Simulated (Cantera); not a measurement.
Cantera run, input and output.

```python
import numpy as np
import cantera as ct

gas = ct.Solution("gri30.yaml")
gas.TP = 300, 79000
flame = ct.CounterflowDiffusionFlame(gas, width=0.02)
flame.fuel_inlet.X, flame.fuel_inlet.T = {'C2H6': 1}, 575
flame.oxidizer_inlet.X, flame.oxidizer_inlet.T = {'O2': 0.21, 'N2': 0.79}, 350
flame.set_refine_criteria(ratio=3, slope=0.12, curve=0.24, prune=0.03)
show = ['OH', 'H', 'NO', 'CO', 'C2H2']

rows = []
print(f"{'mdot':>8s}{'a_max':>10s}{'a_mean':>10s}{'Tmax/K':>9s}" + "".join(f"{s:>11s}" for s in show) + "   (peak mole fractions)")
for i, mdot in enumerate([0.2, 0.26, 0.33, 0.43, 0.55, 0.72, 0.93, 1.2, 1.6, 2]):  # kg/m2/s on the oxidiser side
    flame.oxidizer_inlet.mdot, flame.fuel_inlet.mdot = mdot, 0.86 * mdot
    flame.solve(loglevel=0, auto=(i == 0))
    if flame.T.max() < max(575, 350) + 100:
        print(f"{mdot:8.3g}  no burning solution found from the previous one")
        break
    dT = np.abs(np.gradient(flame.T, flame.grid))
    rows.append([flame.strain_rate("max"), flame.strain_rate("mean"), flame.T.max(),
                 *(flame.X[gas.species_index(s)].max() for s in show), max(dT[0], dT[-1]) / dT.max()])
    print(f"{mdot:8.3g}{rows[-1][0]:10.1f}{rows[-1][1]:10.1f}{rows[-1][2]:9.1f}" + "".join(f"{x:11.3e}" for x in rows[-1][3:-1]))
```

It prints:

```
    mdot     a_max    a_mean   Tmax/K         OH          H         NO         CO       C2H2   (peak mole fractions)
     0.2     191.8      30.1   2027.4  7.551e-03  5.059e-03  2.244e-04  6.214e-02  4.004e-02
    0.26     240.3      39.1   2010.9  7.476e-03  5.297e-03  2.118e-04  6.190e-02  3.858e-02
    0.33     295.5      49.6   1996.1  7.386e-03  5.502e-03  1.995e-04  6.171e-02  3.727e-02
    0.43     372.4      64.7   1979.9  7.279e-03  5.719e-03  1.849e-04  6.157e-02  3.574e-02
    0.55     462.5      82.7   1965.8  7.170e-03  5.916e-03  1.705e-04  6.155e-02  3.430e-02
    0.72     587.4     108.3   1951.3  7.045e-03  6.122e-03  1.542e-04  6.179e-02  3.270e-02
    0.93     736.4     139.9   1933.7  6.833e-03  6.252e-03  1.360e-04  6.205e-02  3.084e-02
     1.2     922.3     180.5   1914.6  6.575e-03  6.337e-03  1.167e-04  6.257e-02  2.881e-02
     1.6    1189.9     240.6   1890.2  6.203e-03  6.346e-03  9.389e-05  6.356e-02  2.615e-02
       2    1449.5     300.8   1867.7  5.828e-03  6.247e-03  7.527e-05  6.472e-02  2.371e-02
```

Computed with Cantera and GRI-Mech 3.0 (53 species, 325 reactions). GRI-Mech 3.0 has no aromatics or soot, which form on the fuel side of real flames. The maximum strain rate includes the flame's own expansion and is several times the mean.
